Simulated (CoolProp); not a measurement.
A simple Rankine cycle with 1-butene: condensing at 331.15 K, boiler at 1.62 MPa, turbine inlet 373.1 K, turbine efficiency 0.65, pump efficiency 0.7, no recuperator. Each further row changes one setting.

Model: reference Helmholtz-energy equation of state, Lemmon 2005, in CoolProp. It is a short technical equation, of lower accuracy than the large ones.

| case | thermal efficiency (%) | net work (kJ/kg) | heat in (kJ/kg) | turbine exit temperature (K) | volume ratio over the turbine |
|---|---|---|---|---|---|
| as stated | 5.4 | 19.8 | 368 | 345.8 | 2.43 |
| turbine inlet 393.1 K | 5.4 | 22.3 | [?] | 368.3 | [?] |
| condensing temperature 323.15 K | 6.5 | [?] | 388 | [?] | 2.98 |
| boiler pressure 1.13 MPa | 3.2 | 12.3 | 388 | 359.9 | [?] |
| turbine efficiency 0.55 | 4.4 | 16.4 | 368 | 347.6 | 2.44 |

Q: What belongs in the gaps?

A: 
- turbine inlet 393.1 K, heat in (kJ/kg): 414
- turbine inlet 393.1 K, volume ratio over the turbine: 2.36
- condensing temperature 323.15 K, net work (kJ/kg): 25.0
- condensing temperature 323.15 K, turbine exit temperature (K): 340.3
- boiler pressure 1.13 MPa, volume ratio over the turbine: 1.59
